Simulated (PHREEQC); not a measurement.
PHREEQC input (ion-association model, wateq4f.dat):

```
SOLUTION 1
  temp 25
  units mmol/kgw
  pH 7 charge
  Cl 21.1
  Ca 9
END
```

Output:

```
Initial solution 1.

-----------------------------Solution composition------------------------------

	Elements           Molality       Moles

	Ca                9.000e-03   9.000e-03
	Cl                2.110e-02   2.110e-02

----------------------------Description of solution----------------------------

                                       pH  =   2.567      Charge balance
                                       pe  =   4.000
                        Activity of water  =   0.999
                 Ionic strength (mol/kgw)  =   3.010e-02
                       Mass of water (kg)  =   1.000e+00
                 Total alkalinity (eq/kg)  =  -3.100e-03
                       Temperature (°C)  =  25.00
                  Electrical balance (eq)  =   5.149e-11
 Percent error, 100*(Cat-|An|)/(Cat+|An|)  =   0.00
                               Iterations  =   7
                                  Total H  = 1.110155e+02
                                  Total O  = 5.550622e+01

----------------------------Distribution of species----------------------------

                                               Log       Log       Log    mole V
   Species          Molality    Activity  Molality  Activity     Gamma  cm³/mol

   H+              3.100e-03   2.709e-03    -2.509    -2.567    -0.058      0.00
   OH-             4.376e-12   3.693e-12   -11.359   -11.433    -0.074     (0)
   H2O             5.551e+01   9.994e-01     1.744    -0.000     0.000     18.07
Ca            9.000e-03
   Ca+2            9.000e-03   4.828e-03    -2.046    -2.316    -0.270     (0)
   CaOH+           3.440e-13   2.956e-13   -12.463   -12.529    -0.066     (0)
Cl            2.110e-02
   Cl-             2.110e-02   1.782e-02    -1.676    -1.749    -0.073     (0)
H(0)          1.032e-16
   H2              5.161e-17   5.197e-17   -16.287   -16.284     0.003     (0)
O(0)          0.000e+00
   O2              0.000e+00   0.000e+00   -59.815   -59.812     0.003     (0)

------------------------------Saturation indices-------------------------------

  Phase               SI** log IAP   log K(298 K,   1 atm)

  H2(g)           -13.13    -16.28   -3.15  H2
  H2O(g)           -1.51     -0.00    1.51  H2O
  O2(g)           -56.92    -59.81   -2.89  O2
  Portlandite     -19.98      2.82   22.80  Ca(OH)2

**For a gas, SI = log10(fugacity). Fugacity = pressure * phi / 1 atm.
  For ideal gases, phi = 1.
```

No solid was allowed to form. Rows of some solids may be left out of the saturation table. The pe isn't typed and stays at its default of 4, so the indices of metals, sulfur and redox gases mean little.
